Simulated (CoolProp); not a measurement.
The fluid at 188 K and 1.04 MPa (liquid) is heated at constant pressure to 278.4 K. The same conditions are run with several fluids, on thermodynamics alone (safety and materials aside).

Values from CoolProp's reference Helmholtz-energy equation of state of each fluid (acetone: Lemmon 2006; C2F6 (R116): Lemmon 2006; CH2F2 (R32): Tillner-Roth 1997; R236FA: Pan 2012; R124: de Vries 1995).

```csv
fluid,heat (kJ/kg),final phase,final density (kg/m³)
acetone,[?],liquid,[?]
C2F6 (R116),[?],gas,73.3
CH2F2 (R32),147,liquid,[?]
R236FA,[?],liquid,[?]
R124,[?],liquid,1420
```

### Question
Some entries are withheld; supply them.

### Answer

- acetone, heat (kJ/kg): 184
- acetone, final density (kg/m³): 807
- C2F6 (R116), heat (kJ/kg): 172
- CH2F2 (R32), final density (kg/m³): 1040
- R236FA, heat (kJ/kg): 106
- R236FA, final density (kg/m³): 1430
- R124, heat (kJ/kg): 92.4
